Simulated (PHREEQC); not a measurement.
0.71 g of hydrous ferric oxide (600 m²/g; 0.2 weak and 0.005 strong sites per Fe, Dzombak-Morel constants, diffuse double layer) in 1 kg of water with 0.05 mol/kgw of an inert sodium salt and 2.5e-05 mol NaH2PO4, 0.00018 mol CaCl2 and 1.5e-05 mol CdCl2, at 25 °C; the pH is set by adding NaOH or the inert anion's acid. O2 is buffered at 0.21 atm. No CO2 enters from the air. Precipitation was switched off in this run.

Base run: PHREEQC, ion-association model, wateq4f.dat. Each further column changes one thing. The table gives Ca sorbed (%).

```csv
pH,base,no electrostatic term (-no_edl),background salt from 0.05 to 0.005 mol/kgw,oxide from 0.71 to 3.5 g/kgw
3,0.0,0.0,0.0,0.0
3.38,0.0,0.0,0.0,0.0
4.12,0.0,0.1,0.0,0.0
4.5,0.0,0.3,0.0,0.0
5.25,0.0,1.4,0.0,0.0
5.62,0.0,2.8,0.0,0.1
6.38,0.2,6.9,0.1,0.9
6.75,0.5,9.2,0.5,3.2
7.5,5.7,13.6,6.5,29.3
7.88,12.9,17.2,15.2,56.2
8.62,49.8,30.7,59.9,93.9
9,77.9,38.3,85.9,98.5
```

H3PO4, which wateq4f.dat lacks, is added to it with the constant of phreeqc.dat. The database has no phosphate complexes of Cd. The oxide is taken as insoluble; below pH 4 it would dissolve.
